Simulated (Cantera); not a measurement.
**Reactions in the system H-N-O-V**

Cantera with NASA thermochemical tables; ideal gases at 1 bar, condensed phases pure. Values are per mole of reaction as written; species without (g) are pure solids or liquids, kept so even where they would boil at 1 bar. VN, VO: taken at fixed stoichiometry.

3 H2O(g) + 2 V + N2(g) → V2O3 + 2 NH3(g)

| T (K) | ΔH° (kJ) | ΔS° (J/K) | ΔG° (kJ) | log10 K |
|---|---|---|---|---|
| 300 | -585.2 | -332.3 | -485.5 | 84.53 |
| 1298 | -558.9 | -300.1 | -169.4 | 6.82 |
| 1348 | -557.0 | -298.7 | -154.4 | 5.98 |
| 1398 | -555.2 | -297.3 | -139.5 | 5.21 |
| 1448 | -553.3 | -296.0 | -124.7 | 4.50 |
| 1498 | -551.4 | -294.7 | -109.9 | 3.83 |
| 1548 | -549.5 | -293.5 | -95.2 | 3.21 |
| 1598 | -547.5 | -292.2 | -80.5 | 2.63 |
| 1648 | -545.6 | -291.0 | -66.0 | 2.09 |
| 1698 | -543.6 | -289.8 | -51.4 | 1.58 |

2 VO + NO2(g) + 3 H(g) → 2 VO2(g) + NH3(g)

```tsv
T (K)	ΔH° (kJ)	ΔS° (J/K)	ΔG° (kJ)	log10 K
300	-336.0	60.4	-354.1	61.65
1298	-403.9	-38.7	-353.6	14.23
1348	-407.5	-41.5	-351.6	13.62
1398	-411.2	-44.2	-349.5	13.06
1448	-414.9	-46.8	-347.2	12.52
1498	-418.7	-49.3	-344.8	12.02
1548	-422.5	-51.8	-342.3	11.55
1598	-426.3	-54.2	-339.6	11.10
1648	-430.2	-56.6	-336.8	10.68
1698	-434.1	-59.0	-334.0	10.27
```

2 H2O2(g) + VN → V + NO2(g) + 2 H2O(g)

| T (K) | ΔH° (kJ) | ΔS° (J/K) | ΔG° (kJ) | log10 K |
|---|---|---|---|---|
| 300 | 40.3 | 140.5 | -1.8 | 0.32 |
| 1298 | 31.1 | 130.2 | -137.8 | 5.55 |
| 1348 | 30.5 | 129.7 | -144.3 | 5.59 |
| 1398 | 29.9 | 129.2 | -150.8 | 5.63 |
| 1448 | 29.3 | 128.8 | -157.3 | 5.67 |
| 1498 | 28.6 | 128.4 | -163.7 | 5.71 |
| 1548 | 28.0 | 128.0 | -170.1 | 5.74 |
| 1598 | 27.4 | 127.6 | -176.5 | 5.77 |
| 1648 | 26.9 | 127.3 | -182.9 | 5.80 |
| 1698 | 26.3 | 126.9 | -189.2 | 5.82 |
